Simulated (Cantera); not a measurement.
A closed system holds: 1 mol Ti(NMe2)4, 0.28 mol CH4, 75 mol H2, at 77.0 Pa.

Equilibrium computed with Cantera from the NASA thermochemical tables; the gas is ideal and each condensed phase is pure. Candidate condensed phases: C, C6H6, C7H8, C8H18, Ti, TiC, TiN; 93 gas species. The feed counts by its element totals alone. TiN, TiC: taken at fixed stoichiometry. Condensed phases not in the tables: solid solutions among these carbides, nitrides and lower oxides. The numbers say what is thermodynamically allowed, not how fast it happens.

x: gas mole fraction; n: condensed amount in mol.

| T (°C) | x H2 | x N2 | x H | x HCN | x CH4 | n C(graphite) | n TiN(s) | n TiC(s) |
|---|---|---|---|---|---|---|---|---|
| 852 | 0.983 | 0.0168 | 1.59e-6 | 3.95e-6 | 2.15e-5 | 8.28 | 1.00 | 0 |
| 902 | 0.983 | 0.0168 | ? | ? | ? | 8.28 | 1.00 | 0 |
| 952 | 0.978 | 0.0223 | 1.11e-5 | 1.44e-5 | 9.66e-6 | 7.28 | 0 | 1.00 |
| 1002 | 0.978 | 0.0223 | 2.63e-5 | 2.41e-5 | 6.82e-6 | 7.28 | 0 | 1.00 |
| 1052 | 0.978 | 0.0223 | 5.83e-5 | 3.85e-5 | 4.94e-6 | 7.28 | 0 | 1.00 |
| 1102 | 0.978 | 0.0223 | ? | ? | ? | 7.27 | 0 | 1.00 |
| 1152 | 0.977 | 0.0223 | 0.000243 | 8.94e-5 | 2.77e-6 | 7.27 | 0 | 1.00 |
| 1202 | 0.977 | 0.0223 | 0.000462 | 0.000130 | 2.14e-6 | 7.27 | 0 | 1.00 |

Q: Fill in the missing entries.

A: 
- 902, x H: 4.38e-6
- 902, x HCN: 7.23e-6
- 902, x CH4: 1.43e-5
- 1102, x H: 0.000122
- 1102, x HCN: 5.96e-5
- 1102, x CH4: 3.66e-6
